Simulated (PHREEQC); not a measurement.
PHREEQC input (ion-association model, phreeqc.dat):

```
SOLUTION 1
  temp 25
  units mmol/kgw
  pH 7 charge
  Na 6.466
  C(4) 0.0031
  S(6) 0.033
END
```

Output:

```
Initial solution 1.

-----------------------------Solution composition------------------------------

	Elements           Molality       Moles

	C(4)              3.100e-06   3.100e-06
	Na                6.466e-03   6.466e-03
	S(6)              3.300e-05   3.300e-05

----------------------------Description of solution----------------------------

                                       pH  =  11.763      Charge balance
                                       pe  =   4.000
    Specific Conductance (µS/cm,  25°C)  = 1503
                        Density (g/cm³)  =   0.99734
                               Volume (L)  =   1.00293
                        Activity of water  =   1.000
                 Ionic strength (mol/kgw)  =   6.500e-03
                       Mass of water (kg)  =   1.000e+00
                 Total alkalinity (eq/kg)  =   6.400e-03
                       Total CO2 (mol/kg)  =   3.100e-06
                       Temperature (°C)  =  25.00
                  Electrical balance (eq)  =  -1.548e-15
 Percent error, 100*(Cat-|An|)/(Cat+|An|)  =  -0.00
                               Iterations  =  11
                                  Total H  = 1.110188e+02
                                  Total O  = 5.551275e+01

----------------------------Distribution of species----------------------------

                                               Log       Log       Log    mole V
   Species          Molality    Activity  Molality  Activity     Gamma  cm³/mol

   OH-             6.394e-03   5.863e-03    -2.194    -2.232    -0.038     -4.06
   H+              1.863e-12   1.726e-12   -11.730   -11.763    -0.033      0.00
   H2O             5.551e+01   9.998e-01     1.744    -0.000     0.000     18.07
C(4)          3.100e-06
   CO3-2           2.779e-06   1.996e-06    -5.556    -5.700    -0.144     -5.08
   NaCO3-          2.405e-07   2.208e-07    -6.619    -6.656    -0.037     -0.96
   HCO3-           7.978e-08   7.344e-08    -7.098    -7.134    -0.036     24.74
   NaHCO3          2.451e-10   2.454e-10    -9.611    -9.610     0.001      1.80
   CO2             2.846e-13   2.850e-13   -12.546   -12.545     0.001     34.43
   (CO2)2          1.489e-27   1.491e-27   -26.827   -26.826     0.001     68.87
H(0)          4.211e-35
   H2              2.106e-35   2.109e-35   -34.677   -34.676     0.001     28.61
Na            6.466e-03
   Na+             6.465e-03   5.943e-03    -2.189    -2.226    -0.037     -1.41
   NaSO4-          7.465e-07   6.872e-07    -6.127    -6.163    -0.036     14.16
   NaCO3-          2.405e-07   2.208e-07    -6.619    -6.656    -0.037     -0.96
   NaHCO3          2.451e-10   2.454e-10    -9.611    -9.610     0.001      1.80
   NaOH            3.479e-15   3.484e-15   -14.459   -14.458     0.001     (0)
O(0)          1.871e-23
   O2              9.356e-24   9.370e-24   -23.029   -23.028     0.001     30.40
S(6)          3.300e-05
   SO4-2           3.225e-05   2.307e-05    -4.491    -4.637    -0.146     14.70
   NaSO4-          7.465e-07   6.872e-07    -6.127    -6.163    -0.036     14.16
   HSO4-           4.216e-15   3.871e-15   -14.375   -14.412    -0.037     40.32

------------------------------Saturation indices-------------------------------

  Phase               SI** log IAP   log K(298 K,   1 atm)

  CO2(g)          -11.08    -12.55   -1.47  CO2
  H2(g)           -31.57    -34.68   -3.10  H2
  H2O(g)           -1.50     -0.00    1.50  H2O
  O2(g)           -20.14    -23.03   -2.89  O2

**For a gas, SI = log10(fugacity). Fugacity = pressure * phi / 1 atm.
  For ideal gases, phi = 1.
```

Precipitation was switched off in this run. Rows of some solids may be left out of the saturation table. The pe isn't typed and stays at its default of 4, so the indices of metals, sulfur and redox gases mean little.
